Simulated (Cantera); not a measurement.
# CH3OH + NH3 + H2 (carbon deposition, reforming and gasification)

Charge: 1 mol CH3OH, 0.08 mol NH3, 30 mol H2, at 1.30 mbar.

Equilibrium computed with Cantera from the NASA thermochemical tables; the gas is ideal and each condensed phase is pure. Candidate condensed phases: C, C6H6, C7H8, C8H18, H2O; 136 gas species. Kinetics and transport are ignored.

```tsv
T (K)	x H2	x H	x CO	x CH4	x H2O
650	0.945	<1e-12	0.00557	0.0240	0.0220
750	0.965	8.62e-12	0.0262	0.00367	0.00315
850	0.968	5.59e-10	0.0297	0.000467	0.000427
950	0.969	1.52e-8	0.0301	8.73e-5	8.28e-5
1050	0.969	2.21e-7	0.0301	2.23e-5	2.16e-5
1150	0.969	2.04e-6	0.0301	7.04e-6	7.21e-6
1250	0.969	1.32e-5	0.0302	2.42e-6	3.16e-6
1350	0.969	6.51e-5	0.0302	7.67e-7	1.99e-6
1450	0.968	0.000258	0.0302	2.28e-7	1.68e-6
1550	0.968	0.000859	0.0301	7.18e-8	1.58e-6
1650	0.966	0.00248	0.0301	2.53e-8	1.55e-6
1750	0.962	0.00633	0.0301	9.93e-9	1.53e-6
1850	0.954	0.0146	0.0299	4.26e-9	1.51e-6
1950	0.938	0.0308	0.0297	1.95e-9	1.48e-6
```
x: gas mole fraction; nothing condenses.

From 650 K to 1950 K nothing is condensed. The main C-bearing gas is CH4 at 650 K and CO at 1950 K.
